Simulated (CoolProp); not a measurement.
A simple Rankine cycle with diethyl ether: condensing at 315.15 K, boiler at 0.861 MPa, turbine inlet 425.6 K, turbine efficiency 0.65, pump efficiency 0.8, no recuperator. Each further row changes one setting.

Model: reference Helmholtz-energy equation of state, Thol 2014, in CoolProp.

```csv
case,thermal efficiency (%),net work (kJ/kg),heat in (kJ/kg),turbine exit temperature (K),volume ratio over the turbine
as stated,9.2,(withheld),542,(withheld),6.70
turbine inlet 445.6 K,9.1,(withheld),587,411.5,(withheld)
condensing temperature 307.15 K,(withheld),57.3,561,(withheld),8.78
boiler pressure 0.603 MPa,7.6,42.1,(withheld),398.7,4.58
turbine efficiency 0.55,7.8,42.1,542,394.9,(withheld)
```

Question: Some entries are withheld; supply them.

Answer: 
- as stated, net work (kJ/kg): 50.0
- as stated, turbine exit temperature (K): 390.8
- turbine inlet 445.6 K, net work (kJ/kg): 53.2
- turbine inlet 445.6 K, volume ratio over the turbine: 6.61
- condensing temperature 307.15 K, thermal efficiency (%): 10.2
- condensing temperature 307.15 K, turbine exit temperature (K): 386.6
- boiler pressure 0.603 MPa, heat in (kJ/kg): 550
- turbine efficiency 0.55, volume ratio over the turbine: 6.77
